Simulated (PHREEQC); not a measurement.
PHREEQC input (Pitzer model, pitzer.dat):

```
SOLUTION 1
  temp 50
  units mg/kgw
  pH 1.94
  Na 2540
  K 127
  Ca 386
  Mg 930
  Cl 2020 charge
  S(6) 9800 as SO4
END
```

Output (species under 1e-12 mol/kgw left out):

```
Initial solution 1.

-----------------------------Solution composition------------------------------

	Elements           Molality       Moles

	Ca                9.631e-03   9.631e-03
	Cl                5.528e-02   5.528e-02  Charge balance
	K                 3.248e-03   3.248e-03
	Mg                3.826e-02   3.826e-02
	Na                1.105e-01   1.105e-01
	S(6)              1.020e-01   1.020e-01

----------------------------Description of solution----------------------------

                                       pH  =   1.940
                                       pe  =   4.000
    Specific Conductance (µS/cm,  50°C)  = 35460
                        Density (g/cm³)  =   1.00091
                               Volume (L)  =   1.01487
                        Activity of water  =   0.995
                 Ionic strength (mol/kgw)  =   3.437e-01
                       Mass of water (kg)  =   1.000e+00
                 Total alkalinity (eq/kg)  =  -4.979e-02
                       Temperature (°C)  =  50.00
                  Electrical balance (eq)  =  -1.752e-10
 Percent error, 100*(Cat-|An|)/(Cat+|An|)  =  -0.00
                               Iterations  =  14
                         Gamma iterations  =   4
                      Osmotic coefficient  =   0.79503
                         Density of water  =   0.98803
                                  Total H  = 1.110622e+02
                                  Total O  = 5.591428e+01

----------------------------Distribution of species----------------------------

                                                    MacInnes  MacInnes
                                MacInnes       Log       Log       Log    mole V
   Species          Molality    Activity  Molality  Activity     Gamma  cm³/mol

   H+              1.701e-02   1.148e-02    -1.769    -1.940    -0.171      0.00
   OH-             8.147e-12   4.744e-12   -11.089   -11.324    -0.235     -2.76
   H2O             5.551e+01   9.952e-01     1.744    -0.002     0.000     18.23
Ca            9.631e-03
   Ca+2            9.631e-03   1.547e-03    -2.016    -2.810    -0.794    -16.79
Cl            5.528e-02
   Cl-             5.528e-02   3.715e-02    -1.257    -1.430    -0.173     18.86
K             3.248e-03
   K+              3.248e-03   2.204e-03    -2.488    -2.657    -0.169     10.07
Mg            3.826e-02
   Mg+2            3.826e-02   7.427e-03    -1.417    -2.129    -0.712    -21.43
   MgOH+           1.121e-11   7.484e-12   -10.950   -11.126    -0.176     (0)
Na            1.105e-01
   Na+             1.105e-01   7.786e-02    -0.957    -1.109    -0.152      0.11
S(6)          1.020e-01
   SO4-2           6.924e-02   9.939e-03    -1.160    -2.003    -0.843     18.37
   HSO4-           3.278e-02   2.240e-02    -1.484    -1.650    -0.165     41.88

------------------------------Saturation indices-------------------------------

  Phase               SI** log IAP   log K(323 K,   1 atm)

  Arcanite         -5.69     -7.32   -1.63  K2SO4
  Bischofite       -9.29     -5.00    4.28  MgCl2:6H2O
  Brucite         -14.17    -24.78  -10.60  Mg(OH)2
  Carnallite      -13.54     -9.09    4.45  KMgCl3:6H2O
  Epsomite         -2.45     -4.15   -1.69  MgSO4:7H2O
  Glaserite        -9.62    -13.08   -3.46  NaK3(SO4)2
  Glauberite       -3.37     -9.03   -5.66  Na2Ca(SO4)2
  Goergeyite       -2.72    -31.38  -28.67  K2Ca5(SO4)6H2O
  Gypsum           -0.16     -4.82   -4.66  CaSO4:2H2O
  H2O(g)           -0.92     -0.00    0.92  H2O
  Halite           -4.15     -2.54    1.62  NaCl
  Hexahydrite      -2.51     -4.14   -1.64  MgSO4:6H2O
  Kainite          -8.03     -8.23   -0.19  KMgClSO4:3H2O
  Kieserite        -3.37     -4.13   -0.77  MgSO4:H2O
  Leonhardite      -3.25     -4.14   -0.89  MgSO4:4H2O
  Leonite          -7.48    -11.46   -3.98  K2Mg(SO4)2:4H2O
  MgCl2_2H2O      -17.63     -4.99   12.64  MgCl2:2H2O
  MgCl2_4H2O      -11.47     -5.00    6.47  MgCl2:4H2O
  Mirabilite       -3.88     -4.24   -0.36  Na2SO4:10H2O
  Misenite        -36.11    -46.91  -10.81  K8H6(SO4)7
  Pentahydrite     -2.86     -4.14   -1.28  MgSO4:5H2O
  Polyhalite       -7.33    -21.08  -13.74  K2MgCa2(SO4)4:2H2O
  Portlandite     -20.27    -25.46   -5.19  Ca(OH)2
  Schoenite        -7.13    -11.46   -4.33  K2Mg(SO4)2:6H2O
  Sylvite          -5.20     -4.09    1.12  KCl
  Syngenite        -5.26    -12.13   -6.87  K2Ca(SO4)2:H2O
  Thenardite       -3.80     -4.22   -0.42  Na2SO4

**For a gas, SI = log10(fugacity). Fugacity = pressure * phi / 1 atm.
  For ideal gases, phi = 1.
```

Precipitation was switched off in this run. Away from 25 °C the constants follow the database's enthalpies or fits; those with neither stay at their 25 °C values. Rows of some solids may be left out of the saturation table. The pe isn't typed and stays at its default of 4, so the indices of metals, sulfur and redox gases mean little. Solids whose constants lack an enthalpy keep their 25 °C log K in the table.
